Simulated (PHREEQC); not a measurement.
PHREEQC input (ion-association model, wateq4f.dat):

```
SOLUTION_SPECIES
  PO4-3 + 3H+ = H3PO4  # constants of phreeqc.dat
    -log_k 21.721
    -delta_h -10.1 kJ
SOLUTION 1
  temp 20
  units mol/kgw
  pH 7 charge
  C(4) 0.085
  Na 0.08522
  P 7.9e-05
  Cl 6.2e-05
END
```

Output:

```
Initial solution 1.

-----------------------------Solution composition------------------------------

	Elements           Molality       Moles

	C(4)              8.500e-02   8.500e-02
	Cl                6.200e-05   6.200e-05
	Na                8.522e-02   8.522e-02
	P                 7.900e-05   7.900e-05

----------------------------Description of solution----------------------------

                                       pH  =   8.097      Charge balance
                                       pe  =   4.000
                        Activity of water  =   0.997
                 Ionic strength (mol/kgw)  =   8.339e-02
                       Mass of water (kg)  =   1.000e+00
                 Total alkalinity (eq/kg)  =   8.508e-02
                       Total CO2 (mol/kg)  =   8.500e-02
                       Temperature (°C)  =  20.00
                  Electrical balance (eq)  =  -1.849e-11
 Percent error, 100*(Cat-|An|)/(Cat+|An|)  =  -0.00
                               Iterations  =   6
                                  Total H  = 1.110951e+02
                                  Total O  = 5.576032e+01

----------------------------Distribution of species----------------------------

                                               Log       Log       Log    mole V
   Species          Molality    Activity  Molality  Activity     Gamma  cm³/mol

   OH-             1.089e-06   8.458e-07    -5.963    -6.073    -0.110     (0)
   H+              9.598e-09   8.004e-09    -8.018    -8.097    -0.079      0.00
   H2O             5.551e+01   9.972e-01     1.744    -0.001     0.000     18.05
C(4)          8.500e-02
   HCO3-           8.024e-02   6.423e-02    -1.096    -1.192    -0.097     (0)
   NaHCO3          2.323e-03   2.368e-03    -2.634    -2.626     0.008     (0)
   CO2             1.218e-03   1.242e-03    -2.914    -2.906     0.008     (0)
   CO3-2           8.231e-04   3.379e-04    -3.085    -3.471    -0.387     (0)
   NaCO3-          3.989e-04   3.193e-04    -3.399    -3.496    -0.097     (0)
Cl            6.200e-05
   Cl-             6.200e-05   4.830e-05    -4.208    -4.316    -0.108     (0)
H(0)          9.361e-28
   H2              4.680e-28   4.771e-28   -27.330   -27.321     0.008     (0)
Na            8.522e-02
   Na+             8.249e-02   6.557e-02    -1.084    -1.183    -0.100     (0)
   NaHCO3          2.323e-03   2.368e-03    -2.634    -2.626     0.008     (0)
   NaCO3-          3.989e-04   3.193e-04    -3.399    -3.496    -0.097     (0)
   NaHPO4-         4.478e-06   3.585e-06    -5.349    -5.446    -0.097     (0)
O(0)          8.163e-40
   O2              4.081e-40   4.161e-40   -39.389   -39.381     0.008     (0)
P             7.900e-05
   HPO4-2          6.987e-05   2.804e-05    -4.156    -4.552    -0.397     (0)
   H2PO4-          4.646e-06   3.719e-06    -5.333    -5.430    -0.097     (0)
   NaHPO4-         4.478e-06   3.585e-06    -5.349    -5.446    -0.097     (0)
   PO4-3           1.113e-08   1.426e-09    -7.953    -8.846    -0.892     (0)
   H3PO4           4.046e-12   4.125e-12   -11.393   -11.385     0.008     (0)

------------------------------Saturation indices-------------------------------

  Phase               SI** log IAP   log K(293 K,   1 atm)

  CO2(g)           -1.50     -2.91   -1.41  CO2
  H2(g)           -24.19    -27.32   -3.13  H2
  H2O(g)           -1.64     -0.00    1.64  H2O
  Halite           -7.07     -5.50    1.57  NaCl
  Nahcolite        -1.78     -2.38   -0.59  NaHCO3
  Natron           -4.34     -5.85   -1.51  Na2CO3:10H2O
  O2(g)           -36.53    -39.38   -2.85  O2
  Thermonatrite    -6.00     -5.84    0.16  Na2CO3:H2O
  Trona            -7.65     -8.22   -0.57  NaHCO3:Na2CO3:2H2O

**For a gas, SI = log10(fugacity). Fugacity = pressure * phi / 1 atm.
  For ideal gases, phi = 1.
```

Precipitation was switched off in this run. H3PO4, which wateq4f.dat lacks, is added to it with the constant of phreeqc.dat. Rows of some solids may be left out of the saturation table. The pe isn't typed and stays at its default of 4, so the indices of metals, sulfur and redox gases mean little.
